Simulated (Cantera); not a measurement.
A closed system holds: 1 mol Pb, 0.17 mol NH3, 1.5 mol CO, equilibrated at 1073.15 K and 0.000170 bar.

Equilibrium computed with Cantera from the NASA thermochemical tables; the gas is ideal and each condensed phase is pure. Candidate condensed phases: C, C6H6, C7H8, C8H18, H2O, Pb, PbO, PbO2, Pb3O4; 139 gas species. Kinetics and transport are ignored.

Base state: CO 0.528, Pb 0.352, H2 0.0898, N2 0.0299 (mole fractions); condensed: gas only.

**Question.** What changes in the equilibrium state with this change: pressure from 0.000170 bar to 0.100 bar?

**Answer.** 
```
species            before     after
----------------  -------  --------
CO                  0.528     0.804
H2                 0.0898     0.138
N2                 0.0299    0.0467
Pb                  0.352  0.000733
CH4               6.29e-8   8.78e-5
H2O               1.05e-6   0.00144
C(graphite), mol        0    0.0190
Pb(l), mol              0     0.999
```
